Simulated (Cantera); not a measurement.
# Adiabatic ignition

An adiabatic, constant-pressure homogeneous reactor starts with 5.75 % C2H4, 8.62 % O2, 85.6 % N2, equivalence ratio 2.0, at 1023 K and 0.395 atm.

Model: GRI-Mech 3.0 (53 species, 325 reactions), integrated in Cantera. GRI-Mech 3.0 was tuned for natural gas; its chemistry of ethylene as a main component is partial and can be far from experiment.

| t (s) | T (K) | x C2H4 | x O2 | x CH3 | x CO | x C2H | x CH2 | x CH2CO |
|---|---|---|---|---|---|---|---|---|
| 1.00e-5 | 1023 | 0.0575 | 0.0862 | <1e-12 | <1e-12 | <1e-12 | <1e-12 | <1e-12 |
| 2.43e-5 | 1023 | 0.0575 | 0.0862 | <1e-12 | <1e-12 | <1e-12 | <1e-12 | <1e-12 |
| 5.89e-5 | 1023 | 0.0575 | 0.0862 | <1e-12 | <1e-12 | <1e-12 | <1e-12 | <1e-12 |
| 0.000143 | 1023 | 0.0575 | 0.0862 | <1e-12 | <1e-12 | <1e-12 | <1e-12 | <1e-12 |
| 0.000347 | 1023 | 0.0575 | 0.0862 | <1e-12 | <1e-12 | <1e-12 | <1e-12 | <1e-12 |
| 0.000843 | 1023 | 0.0575 | 0.0862 | <1e-12 | <1e-12 | <1e-12 | <1e-12 | <1e-12 |
| 0.00205 | 1023 | 0.0575 | 0.0862 | <1e-12 | <1e-12 | <1e-12 | <1e-12 | <1e-12 |
| 0.00497 | 1023 | 0.0575 | 0.0862 | <1e-12 | 1.32e-12 | <1e-12 | <1e-12 | <1e-12 |
| 0.0121 | 1023 | 0.0575 | 0.0862 | <1e-12 | 5.50e-12 | <1e-12 | <1e-12 | 3.33e-12 |
| 0.0293 | 1023 | 0.0575 | 0.0862 | 1.35e-12 | 3.18e-11 | <1e-12 | <1e-12 | 1.92e-11 |
| 0.0711 | 1023 | 0.0575 | 0.0862 | 2.11e-11 | 6.05e-10 | <1e-12 | <1e-12 | 3.65e-10 |
| 0.173 | 1023 | 0.0575 | 0.0862 | 3.60e-8 | 8.16e-7 | <1e-12 | <1e-12 | 4.93e-7 |
| 0.419 | 1813 | 2.17e-6 | 3.47e-9 | 3.57e-5 | 0.0853 | 5.44e-8 | 1.12e-7 | 2.14e-6 |
| 1.02 | 1807 | 2.54e-7 | 2.66e-9 | 9.57e-6 | 0.0908 | 6.23e-9 | 2.46e-8 | 2.70e-7 |
| 2.47 | 1805 | 9.25e-10 | 2.59e-9 | 1.41e-7 | 0.0918 | 3.03e-11 | 3.43e-10 | 1.70e-9 |
| 6.00 | 1805 | <1e-12 | 2.75e-9 | 2.29e-12 | 0.0919 | <1e-12 | <1e-12 | <1e-12 |
x: mole fraction; the columns are a selection and need not sum to one.

The time of steepest temperature rise is 0.189 s. The temperature at 6.00 s is 1805 K, the equilibrium temperature is 1805 K and the x(C2H4) at 6.00 s is <1e-12 (gas-phase equilibrium <1e-12). The x(O2) at 6.00 s is 2.75e-9 (gas-phase equilibrium 2.75e-9). The x(CH3) at 6.00 s is 2.29e-12 (gas-phase equilibrium 1.08e-12).
